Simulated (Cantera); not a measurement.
**Reactions in the system H-Li-N**

Standard-state values (1 bar) from the NASA 1993 polynomials, evaluated with Cantera. Values are per mole of reaction as written; species without (g) are pure solids or liquids, kept so even where they would boil at 1 bar.

2 Li3N + 3 H2(g) ⇌ 6 Li + 2 NH3(g)

| T (K) | ΔH° (kJ) | ΔS° (J/K) | ΔG° (kJ) | log10 K |
|---|---|---|---|---|
| 648 | 247.4 | 66.0 | 204.6 | -16.50 |
| 673 | 246.4 | 64.4 | 203.0 | -15.76 |
| 698 | 245.2 | 62.8 | 201.4 | -15.07 |
| 723 | 244.0 | 61.1 | 199.9 | -14.44 |
| 748 | 242.7 | 59.3 | 198.4 | -13.85 |
